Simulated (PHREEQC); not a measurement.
PHREEQC input (ion-association model, phreeqc.dat):

```
SOLUTION 1
  temp 80
  units mmol/kgw
  pH 7 charge
  Cl 6.8
  Ca 3.4
END
```

Output (species under 1e-12 mol/kgw left out):

```
Initial solution 1.

-----------------------------Solution composition------------------------------

	Elements           Molality       Moles

	Ca                3.400e-03   3.400e-03
	Cl                6.800e-03   6.800e-03

----------------------------Description of solution----------------------------

                                       pH  =   6.290      Charge balance
                                       pe  =   4.000
    Specific Conductance (µS/cm,  80°C)  = 2072
                        Density (g/cm³)  =   0.97210
                               Volume (L)  =   1.02909
                        Activity of water  =   1.000
                 Ionic strength (mol/kgw)  =   1.020e-02
                       Mass of water (kg)  =   1.000e+00
                 Total alkalinity (eq/kg)  =  -1.451e-15
                       Temperature (°C)  =  80.00
                  Electrical balance (eq)  =  -5.250e-15
 Percent error, 100*(Cat-|An|)/(Cat+|An|)  =  -0.00
                               Iterations  =   4
                                  Total H  = 1.110124e+02
                                  Total O  = 5.550622e+01

----------------------------Distribution of species----------------------------

                                               Log       Log       Log    mole V
   Species          Molality    Activity  Molality  Activity     Gamma  cm³/mol

   H+              5.672e-07   5.124e-07    -6.246    -6.290    -0.044      0.00
   OH-             5.664e-07   5.030e-07    -6.247    -6.298    -0.052     -4.54
   H2O             5.551e+01   9.998e-01     1.744    -0.000     0.000     18.54
Ca            3.400e-03
   Ca+2            3.400e-03   2.168e-03    -2.469    -2.664    -0.195    -18.57
   CaOH+           7.890e-10   7.021e-10    -9.103    -9.154    -0.051     (0)
Cl            6.800e-03
   Cl-             6.800e-03   6.044e-03    -2.167    -2.219    -0.051     17.46

------------------------------Saturation indices-------------------------------

  Phase               SI** log IAP   log K(353 K,   1 atm)

  H2(g)           -20.80    -23.93   -3.13  H2
  H2O(g)           -0.33     -0.00    0.33  H2O
  O2(g)           -26.43    -29.53   -3.11  O2

**For a gas, SI = log10(fugacity). Fugacity = pressure * phi / 1 atm.
  For ideal gases, phi = 1.
```

This is a speciation only: nothing precipitates in the calculation. Complexes and solids missing from the database can't appear. Constants without temperature data keep their 25 °C values here. Rows of some solids may be left out of the saturation table. The pe isn't typed and stays at its default of 4, so the indices of metals, sulfur and redox gases mean little. Solids whose constants lack an enthalpy keep their 25 °C log K in the table.
